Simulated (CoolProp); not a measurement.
The fluid at 278.01 K and 1.18 MPa is throttled through a valve to 0.585 MPa with no heat exchange. The same conditions are run with several fluids, on thermodynamics alone (safety and materials aside).

Values from CoolProp's reference Helmholtz-energy equation of state of each fluid (carbonyl sulfide: Lemmon 2006; n-decane: Lemmon 2006; hexamethyldisiloxane (MM): Thol 2016; R1234yf: Lemmon 2022; tetrahydrofuran: Fiedler 2023).

```json
[
 {"fluid": "carbonyl sulfide", "temperature change (K)": "___", "final phase": "___", "final density (kg/m³)": "___"},
 {"fluid": "n-decane", "temperature change (K)": "+0.3", "final phase": "liquid", "final density (kg/m³)": "___"},
 {"fluid": "hexamethyldisiloxane (MM)", "temperature change (K)": "+0.3", "final phase": "liquid", "final density (kg/m³)": "___"},
 {"fluid": "R1234yf", "temperature change (K)": "+0.1", "final phase": "liquid", "final density (kg/m³)": "___"},
 {"fluid": "tetrahydrofuran", "temperature change (K)": "+0.3", "final phase": "liquid", "final density (kg/m³)": "904"}
]
```

### Question
What belongs in the gaps?

### Answer

- carbonyl sulfide, temperature change (K): -8.4
- carbonyl sulfide, final phase: two-phase, vapour fraction 0.040
- carbonyl sulfide, final density (kg/m³): 313
- n-decane, final density (kg/m³): 742
- hexamethyldisiloxane (MM), final density (kg/m³): 781
- R1234yf, final density (kg/m³): 1160
